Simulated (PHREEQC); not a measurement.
Synthetic water in mmol/kgw, 32 °C, pH 3.54, pe 8.3: Na 13; K 0.135; Ca 6.9; Mg 7.41; Cl 7.48; S(6) 18.1; Zn 1.12; Sr 0.00444; Al 0.811.

Valence states are taken as typed.

Equilibrium calculation in PHREEQC: ion-association model, phreeqc.dat.

Problem. Give the saturation index SI = log(IAP/K) of Halite (NaCl), Al(OH)3(a) (Al(OH)3), Celestite (SrSO4), Gypsum (CaSO4:2H2O), Gibbsite (Al(OH)3), before anything precipitates. Which could form?

Solution. Halite -5.78; Al(OH)3(a) -4.30; Celestite -1.46; Gypsum -0.37; Gibbsite -1.67. All of them are undersaturated. (pH 3.54.)
